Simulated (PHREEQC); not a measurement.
PHREEQC input (ion-association model, phreeqc.dat):

```
SOLUTION 1
  temp 25
  units mmol/kgw
  pH 7 charge
  C(4) 1.4
  Na 2.8
END
USE solution 1
INCREMENTAL_REACTIONS true
KINETICS 1
  Pyrite
    -m0 0.45
    -parms 0 0.67 0.5 -0.11
  -steps 400 234 366 590 930 1480 2340 3660 5900 9300 14800 23400 36600 59000 93000 148000
  -cvode true
EQUILIBRIUM_PHASES 1
  O2(g) -0.68 10
SELECTED_OUTPUT 1
  -reset false
  -pH true
  -pe true
  -ionic_strength true
  -water true
  -kinetic_reactants Pyrite
  -totals C Fe Na S C(-4) C(4) Fe(2) Fe(3) S(-2) S(6)
  -molalities H+ Na+ Fe+2 CO3-2 SO4-2 OH- O2 HCO3- CO2 (CO2)2
    HSO4- S-2 HS- H2S NaOH NaCO3- NaHCO3 NaSO4- FeOH+ Fe(OH)3-
    FeCO3 FeHCO3+ FeSO4 FeHSO4+ Fe(HS)2 Fe(HS)3- Fe+3 FeOH+2 Fe(OH)2+ Fe(OH)3
    Fe(OH)4- Fe(OH)2 Fe2(OH)2+4 Fe3(OH)4+5 FeSO4+ FeHSO4+2 Fe(SO4)2-
  -saturation_indices Pyrite Fe(OH)3(a)
PRINT
  -reset false
END
```

Selected output (columns that matter, 13 of 16 rows; time (s) added in front):

```
time (s)	pH	mu	Fe	S	m_H+	m_Na+	m_CO3-2	m_SO4-2	m_OH-	m_HCO3-	si_Pyrite	si_Fe(OH)3(a)	k_Pyrite	dk_Pyrite
400	10.591	0.0037017	2.7608e-07	5.5215e-07	2.7228e-11	0.0027621	0.00093913	5.4633e-07	0.00042218	0.00042293	-261.31	-0.4805	0.45	-2.7608e-07
634	10.591	0.0037018	4.3755e-07	8.7511e-07	2.7259e-11	0.0027621	0.00093881	8.6587e-07	0.00042171	0.00042326	-260.71	-0.28	0.45	-1.6148e-07
1000	10.59	0.0037018	6.9008e-07	1.3802e-06	2.7306e-11	0.0027621	0.00093831	1.3656e-06	0.00042097	0.00042378	-260.11	-0.0814	0.45	-2.5253e-07
2520	10.587	0.0037018	1.7383e-06	3.4766e-06	2.7506e-11	0.0027622	0.00093623	3.4399e-06	0.00041791	0.00042593	-258.89	0.3229	0.45	-6.4125e-07
4000	10.584	0.0037019	2.7581e-06	5.5162e-06	2.7702e-11	0.0027622	0.0009342	5.458e-06	0.00041495	0.00042804	-258.27	0.5264	0.45	-1.0198e-06
6340	10.579	0.0037019	4.3688e-06	8.7377e-06	2.8016e-11	0.0027623	0.00093097	8.6455e-06	0.0004103	0.0004314	-257.65	0.7309	0.45	-1.6107e-06
15900	10.559	0.0037018	1.0929e-05	2.1857e-05	2.9348e-11	0.0027627	0.00091751	2.1627e-05	0.00039168	0.00044537	-256.36	1.1487	0.44999	-4.0445e-06
25200	10.539	0.0037013	1.7278e-05	3.4555e-05	3.0722e-11	0.002763	0.00090401	3.4191e-05	0.00037416	0.00045937	-255.66	1.367	0.44998	-6.3491e-06
40000	10.507	0.0036995	2.7315e-05	5.4631e-05	3.3081e-11	0.0027637	0.00088174	5.4054e-05	0.00034747	0.00048248	-254.9	1.5971	0.44997	-1.0038e-05
63400	10.455	0.0036945	4.3018e-05	8.6036e-05	3.729e-11	0.0027648	0.00084459	8.5127e-05	0.00030823	0.00052103	-254.05	1.8446	0.44996	-1.5702e-05
100000	10.37	0.0036816	6.7159e-05	0.00013432	4.5269e-11	0.0027666	0.00078206	0.0001329	0.00025385	0.00058592	-253.05	2.1191	0.44993	-2.4141e-05
252000	9.9799	0.0035806	0.00016174	0.00032348	1.1118e-10	0.0027759	0.00048463	0.00032003	0.0001032	0.00089452	-249.98	2.8659	0.44984	-5.6763e-05
400000	9.4777	0.0034702	0.0002442	0.00048839	3.5307e-10	0.002785	0.00020189	0.00048316	3.2439e-05	0.0011875	-247.01	3.4636	0.44976	-8.2456e-05
```

Along this series the solution becomes supersaturated in solids that the run did not let form, among them Fe(OH)3(a). Complexes and solids missing from the database can't appear.
